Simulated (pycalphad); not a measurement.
CALPHAD calculation (pycalphad, COST 507 light-alloy database (1999)), 1 atm. The data set is of 1999 and partly superseded. Not assessed as a whole: an extrapolation from subsystems, which can miss ternary compounds. Kinetics are ignored, which matters at the lower temperatures.

# Si-10.28V-78.9Ti (at.%): equilibrium cooling sequence

```
T (°C)              phases above              phases below
------  ------------------------  ------------------------
1377.1                    LIQUID           BCC_A2 + LIQUID
1338.9           BCC_A2 + LIQUID  BCC_A2 + LIQUID + SI3TI5
1338.4  BCC_A2 + LIQUID + SI3TI5           BCC_A2 + SI3TI5
959.3            BCC_A2 + SI3TI5   BCC_A2 + SI3TI5 + SITI3
932.1    BCC_A2 + SI3TI5 + SITI3            BCC_A2 + SITI3
659.2             BCC_A2 + SITI3   BCC_A2 + HCP_A3 + SITI3
```

Changes were sought between steps of 100 K, so a narrower field can be missed.

Database names, with the compositions (at.%) that they take in these runs: SI3TI5: Ti 63 Si 36; SITI3: Ti 75 Si 25. BCC_A2 is bcc; HCP_A3 is hcp.
